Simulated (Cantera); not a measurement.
An isothermal, constant-pressure homogeneous reactor starts with C₂H₄ : O₂ : N₂ = 0.015 : 0.0065 : 1 (molar parts), at 1000 K and 4.00 bar. Integrator tolerance rtol = 1e-08.

Computed with Cantera and GRI-Mech 3.0 (53 species, 325 reactions). GRI-Mech 3.0 was tuned for natural gas; its chemistry of ethylene as a main component is partial and can be far from experiment. GRI-Mech 3.0 stops at C3 and has no aromatics, soot or wall deposition, so with more carbon than oxygen in the feed, carbon stays in small species such as C2H2 where larger ones or solid carbon would form.

### Question
What does this change do: 0.055 parts H2 added?

### Answer
| quantity | before | after |
|---|---|---|
| x(C₂H₄) at 40.0 s | 0.00865 (gas-phase equilibrium 0.000570) | 0.00673 (gas-phase equilibrium 1.84e-6) |
| x(O₂) at 40.0 s | <1e-12 (gas-phase equilibrium <1e-12) | <1e-12 (gas-phase equilibrium <1e-12) |
| x(H) at 40.0 s | 9.04e-10 (gas-phase equilibrium 5.19e-11) | 5.24e-9 (gas-phase equilibrium 2.48e-10) |
| x(CH₂O) at 40.0 s | 2.27e-8 (gas-phase equilibrium 5.71e-11) | 4.28e-10 (gas-phase equilibrium 1.23e-9) |
| x(C₂H₆) at 40.0 s | 0.000238 (gas-phase equilibrium 1.26e-5) | 0.00304 (gas-phase equilibrium 9.31e-7) |
| x(HO₂) at 40.0 s | <1e-12 (gas-phase equilibrium <1e-12) | <1e-12 (gas-phase equilibrium <1e-12) |
